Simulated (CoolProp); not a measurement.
A simple Rankine cycle with R1234ze(Z): condensing at 307.15 K, boiler at 1.6 MPa, turbine inlet 421.2 K, turbine efficiency 0.6, pump efficiency 0.8, no recuperator. Each further row changes one setting.

Computed with CoolProp (reference Helmholtz-energy equation of state, Akasaka 2019).

```csv
case,thermal efficiency (%),net work (kJ/kg),heat in (kJ/kg),turbine exit temperature (K),volume ratio over the turbine
as stated,9.3,27.2,292,374.4,7.08
condensing temperature 299.15 K,10.3,31.0,302,369.5,9.19
boiler pressure 1.12 MPa,7.9,23.6,300,386.0,4.75
turbine efficiency 0.5,7.7,22.4,292,379.2,7.18
```
